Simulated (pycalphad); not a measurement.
Computed with pycalphad from the COST 507 light-alloy database (1999), at 1 atm. The data set is of 1999 and partly superseded.

Question: Which phases does C-68 at.% Si hold at 2840 °C, with what compositions and amounts?

Answer: GRAPHITE with none at.% Si and LIQUID with 82.1 at.% Si. The lever rule gives (68 − 0.0)/(82.1 − 0.0) = 0.83 of LIQUID and 0.17 of GRAPHITE.

Question: Which phases does C-40 at.% Si hold at 2654 °C, with what compositions and amounts?

Answer: GRAPHITE with none at.% Si and CSI with 50.0 at.% Si. The lever rule gives (40 − 0.0)/(50.0 − 0.0) = 0.80 of CSI and 0.20 of GRAPHITE.

Question: Which phases does C-57 at.% Si hold at 1394 °C, with what compositions and amounts?

Answer: CSI with 50.0 at.% Si and DIAMOND_A4 with >99.99 at.% Si. The lever rule gives (57 − 50.0)/(100.0 − 50.0) = 0.14 of DIAMOND_A4 and 0.86 of CSI.

Question: Which phases does C-7 at.% Si hold at 740 °C, with what compositions and amounts?

Answer: GRAPHITE with none at.% Si and CSI with 50.0 at.% Si. The lever rule gives (7 − 0.0)/(50.0 − 0.0) = 0.14 of CSI and 0.86 of GRAPHITE.

Database names, with the compositions (at.%) that they take in these runs: CSI: C 50 Si 50. DIAMOND_A4 is diamond (Si). An entry "none" or "no" means that the model of the phase leaves that element out.
